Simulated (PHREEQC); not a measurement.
Consider water at 20 °C with 0.019 mol/kgw NaOH, 4.5e-07 mol/kgw H4SiO4 and 0.0029 mol/kgw Na2SO4. Closed to the air; pH follows from the charge balance.

Equilibrium calculation in PHREEQC: Pitzer model, pitzer.dat.

Q: Give the saturation index SI = log(IAP/K) of Mirabilite (Na2SO4:10H2O), Thenardite (Na2SO4), before anything precipitates. Which could form?

A: Mirabilite -4.72; Thenardite -5.90. All of them are undersaturated. (pH 12.38.)
